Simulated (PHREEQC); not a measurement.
A solution holds 16 mmol/kgw NH4HS and 22 mmol/kgw NaAsO2, at 25 °C. Closed to the air; pH follows from the charge balance.

Equilibrium calculation in PHREEQC: ion-association model, wateq4f.dat.

This is a speciation only: nothing precipitates in the calculation.

Q: What pH, ionic strength does the model give?

A: pH 10.57; ionic strength 0.0228 mol/kgw.

Q: In which forms is As present?

A: H2AsO3- 63 %, AsS(OH)(HS)- 34 %, H3AsO3 2.1 % of the As.

The polysulfide entries of wateq4f.dat were taken out for this run.
